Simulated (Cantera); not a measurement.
**Fluorocarbon and chlorocarbon gases: CCl4 + H2**

Feed: 1 mol CCl4, 0.14 mol H2, at 13.3 mbar.

Equilibrium computed with Cantera from the NASA thermochemical tables; the gas is ideal and each condensed phase is pure. Candidate condensed phases: C, C6H6, C7H8, C8H18; 91 gas species. The tables' values for CCl are old estimates; treat these amounts as uncertain. Rates play no part.

```json
[
 {"T (K)": "1473", "x Cl": "0.318", "x Cl2": "0.572", "x HCl": "0.110", "x H": "3.37e-9", "x C3": "<1e-12", "x H2": "9.44e-10", "x C": "<1e-12", "n C(graphite)": "1.000"},
 {"T (K)": "1573", "x Cl": "0.508", "x Cl2": "0.394", "x HCl": "0.0976", "x H": "1.89e-8", "x C3": "<1e-12", "x H2": "2.89e-9", "x C": "<1e-12", "n C(graphite)": "1.000"},
 {"T (K)": "1673", "x Cl": "0.687", "x Cl2": "0.227", "x HCl": "0.0859", "x H": "9.50e-8", "x C3": "<1e-12", "x H2": "9.29e-9", "x C": "<1e-12", "n C(graphite)": "1.000"},
 {"T (K)": "1773", "x Cl": "0.809", "x Cl2": "0.113", "x HCl": "0.0779", "x H": "4.49e-7", "x C3": "3.72e-12", "x H2": "3.33e-8", "x C": "9.14e-12", "n C(graphite)": "1.000"},
 {"T (K)": "1873", "x Cl": "0.874", "x Cl2": "0.0527", "x HCl": "0.0737", "x H": "2.00e-6", "x C3": "7.32e-11", "x H2": "1.28e-7", "x C": "1.23e-10", "n C(graphite)": "1.000"},
 {"T (K)": "1973", "x Cl": "0.904", "x Cl2": "0.0247", "x HCl": "0.0717", "x H": "8.10e-6", "x C3": "1.06e-9", "x H2": "4.80e-7", "x C": "1.27e-9", "n C(graphite)": "1.000"},
 {"T (K)": "2073", "x Cl": "0.917", "x Cl2": "0.0120", "x HCl": "0.0708", "x H": "2.96e-5", "x C3": "1.18e-8", "x H2": "1.69e-6", "x C": "1.04e-8", "n C(graphite)": "1.000"},
 {"T (K)": "2173", "x Cl": "0.923", "x Cl2": "0.00617", "x HCl": "0.0703", "x H": "9.71e-5", "x C3": "1.04e-7", "x H2": "5.39e-6", "x C": "7.04e-8", "n C(graphite)": "1.000"},
 {"T (K)": "2273", "x Cl": "0.926", "x Cl2": "0.00334", "x HCl": "0.0699", "x H": "0.000288", "x C3": "7.57e-7", "x H2": "1.57e-5", "x C": "4.02e-7", "n C(graphite)": "1.000"},
 {"T (K)": "2373", "x Cl": "0.928", "x Cl2": "0.00189", "x HCl": "0.0692", "x H": "0.000780", "x C3": "4.63e-6", "x H2": "4.16e-5", "x C": "1.98e-6", "n C(graphite)": "1.000"},
 {"T (K)": "2473", "x Cl": "0.929", "x Cl2": "0.00112", "x HCl": "0.0678", "x H": "0.00193", "x C3": "2.44e-5", "x H2": "9.97e-5", "x C": "8.58e-6", "n C(graphite)": "0.999"},
 {"T (K)": "2573", "x Cl": "0.930", "x Cl2": "0.000693", "x HCl": "0.0649", "x H": "0.00434", "x C3": "0.000112", "x H2": "0.000213", "x C": "3.31e-5", "n C(graphite)": "0.998"},
 {"T (K)": "2673", "x Cl": "0.930", "x Cl2": "0.000443", "x HCl": "0.0597", "x H": "0.00881", "x C3": "0.000460", "x H2": "0.000394", "x C": "0.000115", "n C(graphite)": "0.993"}
]
```
x: gas mole fraction; n: condensed amount in mol.

From 1473 K to 2673 K the condensed part is C(graphite). The main C-bearing gas is C2Cl2 at 1473 K and C3 at 2673 K.
